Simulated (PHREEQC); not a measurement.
0.2 mol of Pyrite (FeS2) reacts with 1 kg of water holding 0.28 mmol/kgw NaOH at 25 °C by the database's rate law, with log area 1.7 (m² per mol), exponents 0.67, 0.5 (O2) and -0.11 (H+). Oxygen alone is held at its pressure in air (log pO2 = -0.68). The system is closed to CO2. Nothing may precipitate in this run.

Base run: PHREEQC, ion-association model, phreeqc.dat. Each further column changes one thing. The table gives pH.

| time (s) | base | surface area ten times larger |
|---|---|---|
| 25000 | 3.99 | 3.10 |
| 50000 | 3.65 | 2.91 |
| 100000 | 3.39 | 2.70 |
| 125000 | 3.31 | 2.64 |
| 150000 | 3.26 | 2.58 |
| 200000 | 3.17 | 2.49 |
| 225000 | 3.13 | 2.46 |
| 275000 | 3.08 | 2.40 |
| 300000 | 3.05 | 2.37 |
| 325000 | 3.03 | 2.35 |
| 375000 | 2.99 | 2.30 |
| 400000 | 2.97 | 2.28 |

In at least one series the solution becomes supersaturated in solids that the run did not let form, among them Fe(OH)3(a).
